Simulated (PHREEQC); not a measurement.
PHREEQC input (ion-association model, wateq4f.dat):

```
SOLUTION 1
  temp 25
  units mol/kgw
  pH 7 charge
  F 0.0758
  N(-3) 0.0346
  Si 0.0033
  B 0.036
  S(6) 0.0115
END
```

Output (species under 1e-12 mol/kgw left out):

```
Initial solution 1.

-----------------------------Solution composition------------------------------

	Elements           Molality       Moles

	B                 3.600e-02   3.600e-02
	F                 7.580e-02   7.580e-02
	N(-3)             3.460e-02   3.460e-02
	S(6)              1.150e-02   1.150e-02
	Si                3.300e-03   3.300e-03

----------------------------Description of solution----------------------------

                                       pH  =   2.242      Charge balance
                                       pe  =   4.000
                        Activity of water  =   0.998
                 Ionic strength (mol/kgw)  =   5.021e-02
                       Mass of water (kg)  =   1.000e+00
                 Total alkalinity (eq/kg)  =  -6.420e-02
                       Temperature (°C)  =  25.00
                  Electrical balance (eq)  =  -8.583e-14
 Percent error, 100*(Cat-|An|)/(Cat+|An|)  =  -0.00
                               Iterations  =  13
                                  Total H  = 1.112318e+02
                                  Total O  = 5.562121e+01

----------------------------Distribution of species----------------------------

                                               Log       Log       Log    mole V
   Species          Molality    Activity  Molality  Activity     Gamma  cm³/mol

   H+              6.708e-03   5.726e-03    -2.173    -2.242    -0.069      0.00
   OH-             2.152e-12   1.746e-12   -11.667   -11.758    -0.091     (0)
   H2O             5.551e+01   9.984e-01     1.744    -0.001     0.000     18.07
B             3.600e-02
   H3BO3           2.126e-02   2.151e-02    -1.672    -1.667     0.005     (0)
   BF4-            1.241e-02   9.936e-03    -1.906    -2.003    -0.097     (0)
   BF3OH-          1.578e-03   1.263e-03    -2.802    -2.899    -0.097     (0)
   BF2(OH)2-       7.451e-04   5.966e-04    -3.128    -3.224    -0.097     (0)
   BF(OH)3-        3.601e-06   2.884e-06    -5.444    -5.540    -0.097     (0)
   H2BO3-          2.700e-09   2.162e-09    -8.569    -8.665    -0.097     (0)
F             7.580e-02
   BF4-            1.241e-02   9.936e-03    -1.906    -2.003    -0.097     (0)
   HF              2.858e-03   2.891e-03    -2.544    -2.539     0.005     (0)
   SiF6-2          2.768e-03   1.283e-03    -2.558    -2.892    -0.334     (0)
   BF3OH-          1.578e-03   1.263e-03    -2.802    -2.899    -0.097     (0)
   BF2(OH)2-       7.451e-04   5.966e-04    -3.128    -3.224    -0.097     (0)
   F-              4.151e-04   3.367e-04    -3.382    -3.473    -0.091     (0)
   H2F2            2.153e-05   2.178e-05    -4.667    -4.662     0.005     (0)
   HF2-            4.605e-06   3.735e-06    -5.337    -5.428    -0.091     (0)
   BF(OH)3-        3.601e-06   2.884e-06    -5.444    -5.540    -0.097     (0)
N(-3)         3.460e-02
   NH4+            3.311e-02   2.718e-02    -1.480    -1.566    -0.086     (0)
   NH4SO4-         1.492e-03   1.231e-03    -2.826    -2.910    -0.084     (0)
   NH3             2.705e-09   2.705e-09    -8.568    -8.568     0.000     (0)
S(6)          1.150e-02
   SO4-2           7.623e-03   3.515e-03    -2.118    -2.454    -0.336     (0)
   HSO4-           2.385e-03   1.957e-03    -2.623    -2.708    -0.086     (0)
   NH4SO4-         1.492e-03   1.231e-03    -2.826    -2.910    -0.084     (0)
Si            3.300e-03
   SiF6-2          2.768e-03   1.283e-03    -2.558    -2.892    -0.334     (0)
   H4SiO4          5.315e-04   5.377e-04    -3.274    -3.269     0.005     (0)
   H3SiO4-         1.697e-11   1.385e-11   -10.770   -10.859    -0.088     (0)

------------------------------Saturation indices-------------------------------

  Phase               SI** log IAP   log K(298 K,   1 atm)

  Chalcedony        0.28     -3.27   -3.55  SiO2
  Cristobalite      0.32     -3.27   -3.59  SiO2
  H2(g)           -12.48    -15.63   -3.15  H2
  H2O(g)           -1.51     -0.00    1.51  H2O
  NH3(g)          -10.34     -8.57    1.77  NH3
  O2(g)           -58.22    -61.11   -2.89  O2
  Quartz            0.71     -3.27   -3.98  SiO2
  Silicagel        -0.25     -3.27   -3.02  SiO2
  SiO2(a)          -0.56     -3.27   -2.71  SiO2

**For a gas, SI = log10(fugacity). Fugacity = pressure * phi / 1 atm.
  For ideal gases, phi = 1.
```

Precipitation was switched off in this run. Saturation is exceeded, for instance for Quartz (slow to form), Chalcedony (slow to form); the values hold only as long as no solid forms. SiF6-2 is the database's only silicon fluoride. Real BF4- forms and hydrolyses slowly; the run takes it at equilibrium. Rows of some solids may be left out of the saturation table. The pe isn't typed and stays at its default of 4, so the indices of metals, sulfur and redox gases mean little.
